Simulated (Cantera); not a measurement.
Source: NASA polynomial tables (part measured, part estimated), evaluated in Cantera. Values are per mole of reaction as written; species without (g) are pure solids or liquids, kept so even where they would boil at 1 bar.

3 H2O(g) + Cr2N = 6 H(g) + CrN + CrO3(g)

```json
[
 {"T (K)": "1373", "ΔH° (kJ)": "?", "ΔS° (J/K)": "?", "ΔG° (kJ)": "?", "log10 K": "?"},
 {"T (K)": "1473", "ΔH° (kJ)": "1801.9", "ΔS° (J/K)": "441.9", "ΔG° (kJ)": "1151.0", "log10 K": "-40.81"},
 {"T (K)": "1573", "ΔH° (kJ)": "?", "ΔS° (J/K)": "?", "ΔG° (kJ)": "?", "log10 K": "?"},
 {"T (K)": "1673", "ΔH° (kJ)": "1804.3", "ΔS° (J/K)": "443.5", "ΔG° (kJ)": "1062.4", "log10 K": "-33.17"},
 {"T (K)": "1773", "ΔH° (kJ)": "1804.9", "ΔS° (J/K)": "443.8", "ΔG° (kJ)": "1018.0", "log10 K": "-29.99"}
]
```

Task: Fill in the missing entries.

Result: 
- 1373, ΔH° (kJ): 1799.9
- 1373, ΔS° (J/K): 440.5
- 1373, ΔG° (kJ): 1195.1
- 1373, log10 K: -45.47
- 1573, ΔH° (kJ): 1803.3
- 1573, ΔS° (J/K): 442.9
- 1573, ΔG° (kJ): 1106.7
- 1573, log10 K: -36.75
